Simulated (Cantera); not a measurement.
A perfectly stirred reactor is fed with CH₄ : H₂O : H₂ = 1 : 0.98 : 0.87 (molar parts), at 0.132 atm; it is held at 1525 K, and followed from long to short residence time.

Detailed kinetics in Cantera: GRI-Mech 3.0 (53 species, 325 reactions).

One state of this run: x CH₄ = 0.278; x H₂O = 0.325; x H₂ = 0.369; x OH = 5.96e-7; x CH₂CO = 8.48e-6; x H₂O₂ = <1e-12. x: mole fraction; the columns are a selection and need not sum to one.

Q: Which value of τ (s) does it belong to?
(A) 0.041
(B) 0.82
(C) 0.015
(D) 0.30

A: D, 0.30
